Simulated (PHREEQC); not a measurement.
PHREEQC input (ion-association model, phreeqc.dat):

```
SOLUTION 1
  temp 25
  units mol/kgw
  pH 7 charge
  S(6) 0.099
  Si 2.8e-07
END
```

Output:

```
Initial solution 1.

-----------------------------Solution composition------------------------------

	Elements           Molality       Moles

	S(6)              9.900e-02   9.900e-02
	Si                2.800e-07   2.800e-07

----------------------------Description of solution----------------------------

                                       pH  =   1.017      Charge balance
                                       pe  =   4.000
    Specific Conductance (µS/cm,  25°C)  = 39007
                        Density (g/cm³)  =   1.00319
                               Volume (L)  =   1.00650
                        Activity of water  =   0.996
                 Ionic strength (mol/kgw)  =   1.379e-01
                       Mass of water (kg)  =   1.000e+00
                 Total alkalinity (eq/kg)  =  -1.980e-01
                       Temperature (°C)  =  25.00
                  Electrical balance (eq)  =  -5.015e-10
 Percent error, 100*(Cat-|An|)/(Cat+|An|)  =  -0.00
                               Iterations  =   8
                                  Total H  = 1.112104e+02
                                  Total O  = 5.590222e+01

----------------------------Distribution of species----------------------------

                                               Log       Log       Log    mole V
   Species          Molality    Activity  Molality  Activity     Gamma  cm³/mol

   H+              1.184e-01   9.621e-02    -0.926    -1.017    -0.090      0.00
   OH-             1.423e-13   1.048e-13   -12.847   -12.980    -0.133     -3.64
   H2O             5.551e+01   9.963e-01     1.744    -0.002     0.000     18.07
H(0)          1.270e-13
   H2              6.348e-14   6.553e-14   -13.197   -13.184     0.014     28.61
O(0)          0.000e+00
   O2              0.000e+00   0.000e+00   -66.030   -66.016     0.014     30.40
S(6)          9.900e-02
   HSO4-           7.956e-02   6.077e-02    -1.099    -1.216    -0.117     40.59
   SO4-2           1.944e-02   6.496e-03    -1.711    -2.187    -0.476     15.79
Si            2.800e-07
   H4SiO4          2.800e-07   2.890e-07    -6.553    -6.539     0.014     52.08
   H3SiO4-         5.938e-16   4.430e-16   -15.226   -15.354    -0.127     28.29
   H2SiO4-2        8.964e-28   3.132e-28   -27.047   -27.504    -0.457     (0)

------------------------------Saturation indices-------------------------------

  Phase               SI** log IAP   log K(298 K,   1 atm)

  Chalcedony       -2.98     -6.54   -3.55  SiO2
  H2(g)           -10.08    -13.18   -3.10  H2
  H2O(g)           -1.50     -0.00    1.50  H2O
  O2(g)           -63.12    -66.02   -2.89  O2
  Quartz           -2.56     -6.54   -3.98  SiO2
  SiO2(a)          -3.82     -6.54   -2.71  SiO2

**For a gas, SI = log10(fugacity). Fugacity = pressure * phi / 1 atm.
  For ideal gases, phi = 1.
```

No solid was allowed to form. Complexes and solids missing from the database can't appear. Rows of some solids may be left out of the saturation table. The pe isn't typed and stays at its default of 4, so the indices of metals, sulfur and redox gases mean little.
